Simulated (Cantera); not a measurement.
Cantera with NASA thermochemical tables; ideal gases at 1 bar, condensed phases pure. Values are per mole of reaction as written; species without (g) are pure solids or liquids, kept so even where they would boil at 1 bar.

**Question.** Between 300 and 1300 K, where is each reaction favourable under standard conditions?
- H(g) + CsOH ⇌ H2O(g) + Cs(g)

**Answer.** 
- H(g) + CsOH ⇌ H2O(g) + Cs(g): ΔG° is -12 kJ at 300 K and -106 kJ at 1300 K; it stays negative (K > 1). ΔH° is -20 kJ and ΔS° 66 J/K at 1300 K.
